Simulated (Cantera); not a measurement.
Cantera with NASA thermochemical tables; ideal gases at 1 bar, condensed phases pure. Values are per mole of reaction as written; species without (g) are pure solids or liquids, kept so even where they would boil at 1 bar.

2 Li2O + 4 H(g) + O2(g) → 4 LiOH

```
T (K)  ΔH° (kJ)  ΔS° (J/K)  ΔG° (kJ)  log10 K  condensed phases
-----  --------  ---------  --------  -------  ----------------
300     -1614.4     -568.3   -1443.9   251.40  Li2O(s), LiOH(s)
623         ___        ___       ___      ___  Li2O(s), LiOH(s)
773     -1527.8     -454.2   -1176.7    79.51  Li2O(s), LiOH(l)
923     -1517.7     -442.2   -1109.5    62.79  Li2O(s), LiOH(l)
1073        ___        ___       ___      ___  Li2O(s), LiOH(l)
1223        ___        ___       ___      ___  Li2O(s), LiOH(l)
1373    -1495.8     -421.8    -916.6    34.87  Li2O(s), LiOH(l)
```

Q: What belongs in the gaps?

A: 
- 623, ΔH° (kJ): -1615.4
- 623, ΔS° (J/K): -572.1
- 623, ΔG° (kJ): -1259.0
- 623, log10 K: 105.56
- 1073, ΔH° (kJ): -1509.7
- 1073, ΔS° (J/K): -433.3
- 1073, ΔG° (kJ): -1044.7
- 1073, log10 K: 50.86
- 1223, ΔH° (kJ): -1502.2
- 1223, ΔS° (J/K): -426.8
- 1223, ΔG° (kJ): -980.2
- 1223, log10 K: 41.87
